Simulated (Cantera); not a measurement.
## Thermodynamics of roasting and sulfation, feed Fe2O3 + H2S + N2

Charge: 1 mol Fe2O3, a varied amount of H2S, 35 mol N2, equilibrated at 2.60 bar.

Equilibrium computed with Cantera from the NASA thermochemical tables; the gas is ideal and each condensed phase is pure. Candidate condensed phases: Fe, FeO, Fe(OH)2, Fe(OH)3, FeS, FeSO4, FeS2, Fe2O3, Fe2(SO4)3, Fe3O4, H2O, H2SO4, S; 38 gas species. Metal and sulfide melt together well below either melting point, which pure phases cannot show. Mutual solubility and eutectic melting of coexisting phases are not modelled. The tables' stoichiometric FeO is somewhat more stable than real wüstite, so its field is too wide. FeO, FeS: taken at fixed stoichiometry. Equilibrium is a limit: real reactors are often held back by kinetics, nucleation or transport.

Stable condensed phases:

```
T in K \ n(H2S) in mol
         0.12 0.16 0.22 0.29 0.39 0.53 0.71 0.96  1.3  1.7  2.4
   1625     A    A    A    A    B    B    C    C    C    C    C
   1575     A    A    A    A    B    B    C    C    C    C    C
   1525     A    A    A    A    B    B    C    C    C    C    C
   1475     A    A    A    A    B    C    C    C    C    C    C
   1425     A    A    A    A    B    C    C    C    C    C    C
   1375     A    A    A    A    B    C    C    C    C    C    C
   1325     A    A    A    A    B    C    C    C    C    C    C
   1275     D    A    A    E    E    E    E    E    F    F    F
   1225     D    F    F    F    F    F    F    F    F    F    F
   1175     D    F    F    F    F    F    F    F    F    F    F
   1125     D    F    F    F    F    F    F    F    F    F    F
   1075     D    F    F    F    F    F    F    F    F    F    F
   1025     D    F    F    F    F    F    F    F    F    F    F
    975     D    F    F    F    F    F    F    F    F    F    G
```

A: FeO + Fe3O4; B: FeO; C: FeO + FeS; D: Fe3O4; E: FeO + FeS + Fe3O4; F: FeS + Fe3O4; G: FeS.
